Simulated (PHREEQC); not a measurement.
Solution A (0.023 mol CsOH, 4.7e-06 mol H4SiO4 and 0.026 mol (CH3)4NCl per kg of water) is mixed with solution B (15 mmol/kgw H2S, 0.039 mmol/kgw NaOH and 0.072 mmol/kgw MnCl2) at 20 °C; shares are by mass of water, 1 kg in all. The system is closed to oxygen. CO2 from the air is kept out. Precipitation was switched off in this run.

The series has 21 steps of share of solution B, from 0 to 1.

All values are PHREEQC results (ion-association model, wateq4f.dat), not measurements.

**Question.** Between which two steps does the pH jump most, and from what to what?

**Answer.** Between share of solution B = 0.6 and 0.65: from 10.38 to 7.63.

Somewhere in this series the solution is supersaturated in solids that the run did not let form, among them Pyrochroite, MnS(Green). Species that the database lacks are ignored. The polysulfide entries of wateq4f.dat were taken out for this run. With this much S-2 the pH rests on the database's HS-/S-2 constant; if that pK is higher, the solution is more alkaline. (CH3)4N+ isn't in the database: it is added as a free cation with an ion size of 4 Å. The database's pK near 12.9 for HS-/S-2 is now thought far too low, so its S-2 is overstated.
